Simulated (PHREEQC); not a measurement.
Part of a PHREEQC output (ion-association model, phreeqc.dat) (species under 1e-09 mol/kgw left out):

```
Initial solution 1.

-----------------------------Solution composition------------------------------

	Elements           Molality       Moles

	Cl                4.600e-01   4.600e-01
	Zn                1.700e-01   1.700e-01

----------------------------Description of solution----------------------------

                                       pH  =   1.045      Charge balance
                                       pe  =   4.000
    Specific Conductance (µS/cm,  85°C)  = 132952
                        Density (g/cm³)  =   0.98901
                               Volume (L)  =   1.03896
                        Activity of water  =   0.990
                 Ionic strength (mol/kgw)  =   3.872e-01
                       Mass of water (kg)  =   1.000e+00
                 Total alkalinity (eq/kg)  =  -1.200e-01
                       Temperature (°C)  =  85.00
                  Electrical balance (eq)  =  -1.807e-10
 Percent error, 100*(Cat-|An|)/(Cat+|An|)  =  -0.00
                               Iterations  =  14
                                  Total H  = 1.111324e+02
                                  Total O  = 5.550622e+01

----------------------------Distribution of species----------------------------

                                               Log       Log       Log    mole V
   Species          Molality    Activity  Molality  Activity     Gamma  cm³/mol

   H+              1.200e-01   9.018e-02    -0.921    -1.045    -0.124      0.00
   H2O             5.551e+01   9.898e-01     1.744    -0.004     0.000     18.60
Cl            4.600e-01
   Cl-             3.124e-01   1.984e-01    -0.505    -0.702    -0.197     18.04
   ZnCl+           8.842e-02   5.643e-02    -1.053    -1.248    -0.195     15.61
   ZnCl2           1.311e-02   1.433e-02    -1.882    -1.844     0.039     38.90
   ZnCl3-          6.747e-03   4.306e-03    -2.171    -2.366    -0.195     16.71
   ZnCl4-2         3.188e-03   6.361e-04    -2.496    -3.196    -0.700    152.92
Zn            1.700e-01
   ZnCl+           8.842e-02   5.643e-02    -1.053    -1.248    -0.195     15.61
   Zn+2            5.853e-02   1.168e-02    -1.233    -1.933    -0.700    -26.89
   ZnCl2           1.311e-02   1.433e-02    -1.882    -1.844     0.039     38.90
   ZnCl3-          6.747e-03   4.306e-03    -2.171    -2.366    -0.195     16.71
   ZnCl4-2         3.188e-03   6.361e-04    -2.496    -3.196    -0.700    152.92
   ZnOH+           8.868e-09   6.212e-09    -8.052    -8.207    -0.155     (0)

------------------------------Saturation indices-------------------------------

  Phase               SI** log IAP   log K(358 K,   1 atm)

  H2(g)           -10.33    -13.46   -3.12  H2
  H2O(g)           -0.25     -0.00    0.25  H2O
  O2(g)           -46.25    -49.36   -3.11  O2
  Zn(OH)2(e)      -11.35      0.15   11.50  Zn(OH)2

**For a gas, SI = log10(fugacity). Fugacity = pressure * phi / 1 atm.
  For ideal gases, phi = 1.
```

Question: What share of the Zn does its main species hold, and what mean charge does dissolved Zn carry?

Answer: ZnCl+ holds 52 % of the Zn; over all its species the charge per Zn is 1.13.

This is a speciation only: nothing precipitates in the calculation. Away from 25 °C the constants follow the database's enthalpies or fits; those with neither stay at their 25 °C values. Rows of some solids may be left out of the saturation table. The pe isn't typed and stays at its default of 4, so the indices of metals, sulfur and redox gases mean little. The printed conductance leaves out ions that have no diffusion coefficient in the database. Solids whose constants lack an enthalpy keep their 25 °C log K in the table.
